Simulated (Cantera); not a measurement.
Input (Python, Cantera) and output of one run.

```python
import numpy as np
import cantera as ct

gas_names = """
    NH3 NO2 H2O2
""".split()
cond_names = """
    VO(s) VO(L) V(cr) V(L)
""".split()


def load(file, names, dense=False):
    # The tables refer to 1 bar. Condensed volumes are neglected.
    table = {s.name: s for s in ct.Species.list_from_file(file)}
    out = []
    for n in names:
        d = dict(table[n].input_data)
        d["thermo"] = dict(d["thermo"], **{"reference-pressure": 1e5})
        if dense:
            d["equation-of-state"] = {"model": "constant-volume", "density": "1e6 g/cm^3"}
        out.append(ct.Species.from_dict(d))
    return out


species = {s.name: s for s in load("nasa_gas.yaml", gas_names) + load("nasa_condensed.yaml", cond_names)}
# Each term lists the table entries of one substance; the one whose range holds T is used.
reactions = {
    '2 NH3(g) + 10 VO = 2 NO2(g) + 10 V + 3 H2O2(g)':
        [(-2, ['NH3']), (-10, ['VO(s)', 'VO(L)']), (2, ['NO2']), (10, ['V(cr)', 'V(L)']), (3, ['H2O2'])],
}


def pick(names, T):
    return next(species[n] for n in names if species[n].thermo.min_temp <= T <= species[n].thermo.max_temp)


results = []
for label, terms in reactions.items():
    print(label)
    print("     T/K   dH/kJ  dS/(J/K)   dG/kJ   log10 K")
    for T in [300, 1900, 2100, 2300, 2500, 2700, 2900]:
        used = [(nu, pick(names, T)) for nu, names in terms]
        dH = sum(nu * s.thermo.h(T) for nu, s in used) / 1e6
        dS = sum(nu * s.thermo.s(T) for nu, s in used) / 1e3
        dG = dH - T * dS / 1e3
        logK = -dG * 1e6 / (ct.gas_constant * T * np.log(10))
        results.append((label, T, dH, dS, dG, logK, [s.name for _, s in used]))
        print(f"{T:8g} {dH:8.1f} {dS:8.1f} {dG:8.1f} {logK:8.2f}")
```

Result:

```
2 NH3(g) + 10 VO = 2 NO2(g) + 10 V + 3 H2O2(g)
     T/K   dH/kJ  dS/(J/K)   dG/kJ   log10 K
     300   4069.0    696.6   3860.0  -672.08
    1900   3868.9    488.2   2941.4   -80.86
    2100   3299.3    211.6   2855.1   -71.01
    2300   3531.2    317.4   2801.2   -63.62
    2500   3537.5    320.0   2737.5   -57.19
    2700   3544.1    322.5   2673.2   -51.72
    2900   3550.9    325.0   2608.4   -46.98
```

Source: NASA polynomial tables (part measured, part estimated), evaluated in Cantera. VO: taken at fixed stoichiometry. Condensed species are held in their standard states even where they would react or evaporate.
